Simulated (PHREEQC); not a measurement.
PHREEQC input (ion-association model, wateq4f.dat):

```
SOLUTION_SPECIES
  PO4-3 + 3H+ = H3PO4  # constants of phreeqc.dat
    -log_k 21.721
    -delta_h -10.1 kJ
SOLUTION 1
  temp 50
  units mol/kgw
  pH 7 charge
  P 0.0011
  K 0.0011
  As(5) 0.00012
  C(4) 1 CO2(g) -3.4
END
```

Output:

```
Initial solution 1.

-----------------------------Solution composition------------------------------

	Elements           Molality       Moles

	As(5)             1.200e-04   1.200e-04
	C(4)              7.790e-06   7.790e-06  Equilibrium with CO2(g)
	K                 1.100e-03   1.100e-03
	P                 1.100e-03   1.100e-03

----------------------------Description of solution----------------------------

                                       pH  =   4.020      Charge balance
                                       pe  =   4.000
                        Activity of water  =   1.000
                 Ionic strength (mol/kgw)  =   1.200e-03
                       Mass of water (kg)  =   1.000e+00
                 Total alkalinity (eq/kg)  =  -1.200e-04
                       Total CO2 (mol/kg)  =   7.790e-06
                       Temperature (°C)  =  50.00
                  Electrical balance (eq)  =   5.752e-14
 Percent error, 100*(Cat-|An|)/(Cat+|An|)  =   0.00
                               Iterations  =  20
                                  Total H  = 1.110150e+02
                                  Total O  = 5.551111e+01

----------------------------Distribution of species----------------------------

                                               Log       Log       Log    mole V
   Species          Molality    Activity  Molality  Activity     Gamma  cm³/mol

   H+              9.920e-05   9.544e-05    -4.003    -4.020    -0.017      0.00
   OH-             5.794e-10   5.561e-10    -9.237    -9.255    -0.018     (0)
   H2O             5.551e+01   1.000e+00     1.744    -0.000     0.000     18.23
As(5)         1.200e-04
   H2AsO4-         1.172e-04   1.125e-04    -3.931    -3.949    -0.018     (0)
   H3AsO4          2.671e-06   2.672e-06    -5.573    -5.573     0.000     (0)
   HAsO4-2         1.062e-07   9.020e-08    -6.974    -7.045    -0.071     (0)
   AsO4-3          5.389e-15   3.734e-15   -14.268   -14.428    -0.159     (0)
C(4)          7.790e-06
   CO2             7.746e-06   7.748e-06    -5.111    -5.111     0.000     (0)
   HCO3-           4.376e-08   4.204e-08    -7.359    -7.376    -0.017     (0)
   CO3-2           3.462e-14   2.948e-14   -13.461   -13.530    -0.070     (0)
H(0)          1.025e-19
   H2              5.124e-20   5.125e-20   -19.290   -19.290     0.000     (0)
K             1.100e-03
   K+              1.100e-03   1.056e-03    -2.959    -2.976    -0.018     (0)
   KHPO4-          1.646e-09   1.581e-09    -8.784    -8.801    -0.017     (0)
O(0)          0.000e+00
   O2              0.000e+00   0.000e+00   -46.356   -46.355     0.000     (0)
P             1.100e-03
   H2PO4-          1.080e-03   1.037e-03    -2.967    -2.984    -0.017     (0)
   H3PO4           1.919e-05   1.919e-05    -4.717    -4.717     0.000     (0)
   HPO4-2          9.024e-07   7.680e-07    -6.045    -6.115    -0.070     (0)
   KHPO4-          1.646e-09   1.581e-09    -8.784    -8.801    -0.017     (0)
   PO4-3           8.268e-15   5.752e-15   -14.083   -14.240    -0.158     (0)

------------------------------Saturation indices-------------------------------

  Phase               SI** log IAP   log K(323 K,   1 atm)

  As2O5(cr)       -18.95    -11.15    7.80  As2O5
  CO2(g)           -3.40     -5.11   -1.71  CO2
  H2(g)           -16.04    -19.29   -3.25  H2
  H2O(g)           -0.91     -0.00    0.91  H2O
  O2(g)           -43.33    -46.36   -3.03  O2

**For a gas, SI = log10(fugacity). Fugacity = pressure * phi / 1 atm.
  For ideal gases, phi = 1.
```

No solid was allowed to form. H3PO4, which wateq4f.dat lacks, is added to it with the constant of phreeqc.dat. Away from 25 °C the constants follow the database's enthalpies or fits; those with neither stay at their 25 °C values. Rows of some solids may be left out of the saturation table. The pe isn't typed and stays at its default of 4, so the indices of metals, sulfur and redox gases mean little. Solids whose constants lack an enthalpy keep their 25 °C log K in the table.
